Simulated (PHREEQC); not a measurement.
Make-up at 20 °C: 0.63 mmol/kgw CaSO4, 32 mmol/kgw NaHCO3 and 87 mmol/kgw MgSO4. Closed to the air; pH follows from the charge balance.

Equilibrium calculation in PHREEQC: Pitzer model, pitzer.dat.

Give the saturation index SI = log(IAP/K) of Magnesite (MgCO3), Gypsum (CaSO4:2H2O), Epsomite (MgSO4:7H2O), Glauberite (Na2Ca(SO4)2), before anything precipitates. Which could form?

Magnesite +1.65; Gypsum -1.23; Epsomite -1.76; Glauberite -5.68. Supersaturated: Magnesite. (pH 7.69.)
